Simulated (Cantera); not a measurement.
What does this Cantera script print?

```python
import numpy as np
import cantera as ct

gas_names = """
    O2 H2O
""".split()
cond_names = """
    Li(L) LiH(s) LiOH(L) Li2O(s)
""".split()


def load(file, names, dense=False):
    # The tables refer to 1 bar. Condensed volumes are neglected.
    table = {s.name: s for s in ct.Species.list_from_file(file)}
    out = []
    for n in names:
        d = dict(table[n].input_data)
        d["thermo"] = dict(d["thermo"], **{"reference-pressure": 1e5})
        if dense:
            d["equation-of-state"] = {"model": "constant-volume", "density": "1e6 g/cm^3"}
        out.append(ct.Species.from_dict(d))
    return out


species = {s.name: s for s in load("nasa_gas.yaml", gas_names) + load("nasa_condensed.yaml", cond_names)}
T = 950
g = {n: (s.thermo.h(T) - T * s.thermo.s(T)) / (ct.gas_constant * T * np.log(10)) for n, s in species.items()}
valid = cond_names  # the entries whose range holds T


def stable(la, lb):
    # potentials (over RT ln 10) of the two non-metals from log10 p(O2) and log10 p(H2O) in bar
    mu = {}
    mu["O"] = (g["O2"] + la) / 2
    mu["H"] = (g["H2O"] + lb - 1 * mu["O"]) / 2
    cost = {}
    for n in valid:
        c = species[n].composition
        cost[n] = (g[n] - sum(c.get(e, 0) * m for e, m in mu.items())) / c["Li"]
    return min(cost, key=cost.get)


results = []
for lb in [0, -2.3, -4.5, -6.8, -9.1, -11.4, -13.6, -15.9, -18.2, -20.5, -22.7, -25]:
    row = [stable(la, lb) for la in [-43, -41.1, -39.3, -37.4, -35.5, -33.7, -31.8, -29.9, -28, -26.2, -24.3, -22.4, -20.6, -18.7, -16.8, -15, -13.1, -11.2, -9.3, -7.5, -5.6, -3.7, -1.9, 0]]
    results.append(row)
    print(f"{lb:6.1f}  " + " ".join(f"{valid.index(n):x}" for n in row))
print("key: " + ", ".join(f"{i:x} {n}" for i, n in enumerate(valid)))
```

Result:

```
   0.0  1 1 1 1 2 2 2 2 2 2 2 2 2 2 2 2 2 2 2 2 2 2 2 2
  -2.3  1 1 1 3 3 3 3 3 3 3 3 3 3 3 3 3 3 3 3 3 3 3 3 3
  -4.5  1 1 3 3 3 3 3 3 3 3 3 3 3 3 3 3 3 3 3 3 3 3 3 3
  -6.8  1 3 3 3 3 3 3 3 3 3 3 3 3 3 3 3 3 3 3 3 3 3 3 3
  -9.1  3 3 3 3 3 3 3 3 3 3 3 3 3 3 3 3 3 3 3 3 3 3 3 3
 -11.4  3 3 3 3 3 3 3 3 3 3 3 3 3 3 3 3 3 3 3 3 3 3 3 3
 -13.6  3 3 3 3 3 3 3 3 3 3 3 3 3 3 3 3 3 3 3 3 3 3 3 3
 -15.9  3 3 3 3 3 3 3 3 3 3 3 3 3 3 3 3 3 3 3 3 3 3 3 3
 -18.2  3 3 3 3 3 3 3 3 3 3 3 3 3 3 3 3 3 3 3 3 3 3 3 3
 -20.5  3 3 3 3 3 3 3 3 3 3 3 3 3 3 3 3 3 3 3 3 3 3 3 3
 -22.7  3 3 3 3 3 3 3 3 3 3 3 3 3 3 3 3 3 3 3 3 3 3 3 3
 -25.0  3 3 3 3 3 3 3 3 3 3 3 3 3 3 3 3 3 3 3 3 3 3 3 3
key: 0 Li(L), 1 LiH(s), 2 LiOH(L), 3 Li2O(s)
```

Source: NASA polynomial tables (part measured, part estimated), evaluated in Cantera. Not in the tables: the peroxide. Part of the grid cannot be reached: there another gas would pass 10 bar, or a non-metal would condense.
